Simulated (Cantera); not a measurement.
## Premixed flame

A freely propagating, adiabatic, planar premixed flame of 7.75 % C₂H₆, 19.4 % O₂, 72.9 % N₂, unburnt at 425 K and 53000 Pa; mixture-averaged transport, grid criteria slope 0.08 and curve 0.16, no radiation.

Detailed kinetics in Cantera: GRI-Mech 3.0 (53 species, 325 reactions). Burning velocities carry a grid error of a few per cent, more on coarse grids.

```
z (mm)  T (K)  u (m/s)   x C₂H₆      x O₂   x CH₂CO    x C₂H       x O     x HO₂
------  -----  -------  -------  --------  --------  -------  --------  --------
-2.18     425    0.590   0.0773     0.193   1.18e-8    <1e-8     <1e-8   1.72e-7
-1.45     428    0.597   0.0769     0.192   1.69e-7    <1e-8     <1e-8   1.51e-6
-1.09     441    0.619   0.0763     0.190   1.59e-6    <1e-8     <1e-8   8.59e-6
-0.727    533    0.760   0.0731     0.180   2.58e-5    <1e-8     <1e-8   7.77e-5
-0.363    996     1.48   0.0491     0.134  0.000398    <1e-8   1.26e-6  0.000320
-0.182   1401     2.14   0.0203    0.0882   0.00100  5.58e-8   3.02e-5  0.000220
0        1758     2.75  0.00146    0.0415  0.000851  2.37e-6  0.000252   7.16e-5
0.182    1938     3.05  1.04e-5    0.0148  0.000155  4.83e-6  0.000488   8.21e-6
0.363    1997     3.13  7.44e-8   0.00495   1.80e-5  2.05e-6  0.000497   1.25e-6
0.727    2023     3.16    <1e-8  0.000920   7.36e-7  1.66e-7  0.000412   2.21e-7
1.45     2036     3.18    <1e-8  0.000417     <1e-8    <1e-8  0.000333   1.24e-7
2.91     2051     3.20    <1e-8  0.000303     <1e-8    <1e-8  0.000247   9.31e-8
5.81     2069     3.22    <1e-8  0.000187     <1e-8    <1e-8  0.000152   6.00e-8
```
x: mole fraction of selected species; z is measured from the peak of heat release.

- laminar burning velocity = 58.8 cm/s
- thermal thickness = 0.727 mm
- peak x(CH₂CO) = 0.00115
- peak x(C₂H) = 5.05e-6
- peak x(O) = 0.000510
- peak x(HO₂) = 0.000324
